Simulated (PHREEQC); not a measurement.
Part of a PHREEQC output (ion-association model, wateq4f.dat) (species under 1e-09 mol/kgw left out):

```
Initial solution 1.

-----------------------------Solution composition------------------------------

	Elements           Molality       Moles

	Cl                3.900e-02   3.900e-02
	Cu(2)             1.700e-03   1.700e-03
	N(5)              3.400e-03   3.400e-03

----------------------------Description of solution----------------------------

                                       pH  =   1.475      Charge balance
                                       pe  =   4.000
                        Activity of water  =   0.999
                 Ionic strength (mol/kgw)  =   4.393e-02
                       Mass of water (kg)  =   1.000e+00
                 Total alkalinity (eq/kg)  =  -3.900e-02
                       Temperature (°C)  =  25.00
                  Electrical balance (eq)  =   4.638e-16
 Percent error, 100*(Cat-|An|)/(Cat+|An|)  =   0.00
                               Iterations  =   9
                                  Total H  = 1.110514e+02
                                  Total O  = 5.551642e+01

----------------------------Distribution of species----------------------------

                                               Log       Log       Log    mole V
   Species          Molality    Activity  Molality  Activity     Gamma  cm³/mol

   H+              3.900e-02   3.350e-02    -1.409    -1.475    -0.066      0.00
   H2O             5.551e+01   9.986e-01     1.744    -0.001     0.000     18.07
Cl            3.900e-02
   Cl-             3.891e-02   3.196e-02    -1.410    -1.495    -0.085     (0)
   CuCl+           8.394e-05   6.921e-05    -4.076    -4.160    -0.084     (0)
   CuCl2           1.176e-06   1.188e-06    -5.930    -5.925     0.004     (0)
Cu(2)         1.700e-03
   Cu+2            1.615e-03   8.045e-04    -2.792    -3.094    -0.303     (0)
   CuCl+           8.394e-05   6.921e-05    -4.076    -4.160    -0.084     (0)
   CuCl2           1.176e-06   1.188e-06    -5.930    -5.925     0.004     (0)
N(5)          3.400e-03
   NO3-            3.400e-03   2.773e-03    -2.469    -2.557    -0.089     (0)

------------------------------Saturation indices-------------------------------

  Phase               SI** log IAP   log K(298 K,   1 atm)

  Atacamite       -10.60     -3.26    7.34  Cu2(OH)3Cl
  Cu(OH)2          -8.79     -0.15    8.64  Cu(OH)2
  Cu2(OH)3NO3     -13.56     -4.32    9.24  Cu2(OH)3NO3
  H2(g)           -10.95    -14.10   -3.15  H2
  H2O(g)           -1.51     -0.00    1.51  H2O
  Melanothallite   -9.82     -6.09    3.73  CuCl2
  O2(g)           -61.29    -64.18   -2.89  O2
  Tenorite         -7.77     -0.15    7.62  CuO

**For a gas, SI = log10(fugacity). Fugacity = pressure * phi / 1 atm.
  For ideal gases, phi = 1.
```

### Question
What share of the Cu does its main species hold, and what mean charge does dissolved Cu carry?

### Answer
Cu+2 holds 95 % of the Cu; over all its species the charge per Cu is 1.95.

No solid was allowed to form. Species that the database lacks are ignored. Rows of some solids may be left out of the saturation table. The pe isn't typed and stays at its default of 4, so the indices of metals, sulfur and redox gases mean little.
